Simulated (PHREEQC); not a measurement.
Solution (25 °C): 0.011 mol Na2CO3, 0.00028 mol H3AsO4 and 0.02 mol NiSO4 per kg of water. Closed to the air; pH follows from the charge balance.

All values are PHREEQC results (ion-association model, wateq4f.dat), not measurements.

The pH is 7.59. The ionic strength is 0.0550 mol/kgw and the total alkalinity is 21.7 meq/kg.

```
species     molality  activity   log γ
----------  --------  --------  ------
Na+           0.0213    0.0174  -0.087
SO4-2         0.0157   0.00706  -0.347
NiCO3         0.0104    0.0106   0.005
Ni+2         0.00586   0.00259  -0.354
NiSO4        0.00353   0.00357   0.005
NaSO4-      0.000747  0.000615  -0.084
HCO3-       0.000363  0.000299  -0.084
HAsO4-2     0.000233  0.000103  -0.354
NiHCO3+     0.000131  0.000107  -0.088
H2AsO4-      4.67e-5   3.81e-5  -0.088
Ni(CO3)2-2   2.28e-5   1.01e-5  -0.354
NiOH+        1.72e-5   1.40e-5  -0.088
CO2          1.70e-5   1.72e-5   0.005
Ni(SO4)2-2   3.06e-6   1.35e-6  -0.354
NaHCO3       2.89e-6   2.92e-6   0.005
CO3-2        1.20e-6   5.50e-7  -0.338
```

This is a speciation only: nothing precipitates in the calculation. Examples of supersaturated solids here: Ni(OH)2, Ni4(OH)6SO4. Others may be too. The database has no arsenate complexes of Ni. The database's nickel carbonate constants are estimates that later reviews lower a good deal.
